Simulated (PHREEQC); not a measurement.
**City or well water**

Synthetic water in mmol/kgw, 25 °C, pH 7.44, pe -1.3:

```json
[
 {"constituent": "Na", "mmol/kgw": "0.42"},
 {"constituent": "K", "mmol/kgw": "0.0612"},
 {"constituent": "Ca", "mmol/kgw": "0.557"},
 {"constituent": "Mg", "mmol/kgw": "0.00438"},
 {"constituent": "Cl", "mmol/kgw": "0.154"},
 {"constituent": "S(6)", "mmol/kgw": "0.156"},
 {"constituent": "Alkalinity (meq/kgw)", "mmol/kgw": "1.16"},
 {"constituent": "Sr", "mmol/kgw": "0.0332"},
 {"constituent": "Zn", "mmol/kgw": "0.0454"},
 {"constituent": "Ba", "mmol/kgw": "0.02"}
]
```

Valence states are taken as typed.

All values are PHREEQC results (ion-association model, phreeqc.dat), not measurements.

```json
{
  "ionic_strength": "0.00244 mol/kgw",
  "specific_conductance": "175 µS/cm",
  "charge_balance_error": "5.3 %"
}
```

| species | molality | activity | log γ |
|---|---|---|---|
| HCO3- | 0.00113 | 0.00107 | -0.023 |
| Ca+2 | 0.000541 | 0.000437 | -0.093 |
| Na+ | 0.000420 | 0.000398 | -0.023 |
| Cl- | 0.000154 | 0.000146 | -0.024 |
| SO4-2 | 0.000144 | 0.000116 | -0.093 |
| CO2 | 8.71e-5 | 8.72e-5 | 0.000 |
| K+ | 6.11e-5 | 5.79e-5 | -0.024 |
| Zn+2 | 3.24e-5 | 2.62e-5 | -0.093 |
| Sr+2 | 3.21e-5 | 2.60e-5 | -0.092 |
| Ba+2 | 1.89e-5 | 1.52e-5 | -0.094 |
| CaSO4 | 9.04e-6 | 9.05e-6 | 0.000 |
| ZnCO3 | 7.20e-6 | 7.20e-6 | 0.000 |

Precipitation was switched off in this run. The solution is supersaturated, for example in Barite, so a real one may precipitate; this is no full list. Complexes and solids missing from the database can't appear. The database's zinc carbonate complexes are estimates, stronger than later reviews accept.
